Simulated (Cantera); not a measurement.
A perfectly stirred reactor is fed with C2H4 : O2 : N2 = 1 : 7.5 : 28.2 (molar parts), equivalence ratio 0.40, at 5.00 bar; it is adiabatic with a 473 K inlet, and is followed from long to short residence time, starting on the burning branch (τ in s: 0.16, 0.061, 0.023, 0.0088, 0.0033, 0.0013, 0.00048, 0.00018, 7e-05).

Cantera simulation using GRI-Mech 3.0 (53 species, 325 reactions); the numbers are that mechanism's predictions, not measurements. GRI-Mech 3.0 was tuned for natural gas; its chemistry of ethylene as a main component is partial and can be far from experiment.

Problem. What does this change do: pressure from 5.00 bar to 12.0 bar?

Solution. 
| quantity | before | after |
|---|---|---|
| blow-out, bracketed by the residence times tried | burning at 1.30 ms, out at 0.480 ms | burning at 3.30 ms, out at 1.30 ms |
| x(C2H4) at τ = 0.160 s | 6.98e-6 | 6.18e-6 |
| x(O2) at τ = 0.160 s | 0.123 | 0.123 |
| x(HCN) at τ = 0.160 s | 6.43e-10 | 3.13e-10 |
| x(HCO) at τ = 0.160 s | 1.44e-9 | 6.01e-10 |
| x(C2H2) at τ = 0.160 s | 1.35e-6 | 1.42e-6 |
| x(C2H4) at τ = 3.30 ms | 8.26e-5 | 0.000124 |
| x(O2) at τ = 3.30 ms | 0.124 | 0.125 |
| x(HCN) at τ = 3.30 ms | 2.23e-9 | 1.82e-9 |
| x(HCO) at τ = 3.30 ms | 8.29e-8 | 3.46e-8 |
| x(C2H2) at τ = 3.30 ms | 4.54e-6 | 7.24e-6 |
The pressure lies above the range GRI-Mech 3.0 was tuned for (to about 10 atm).
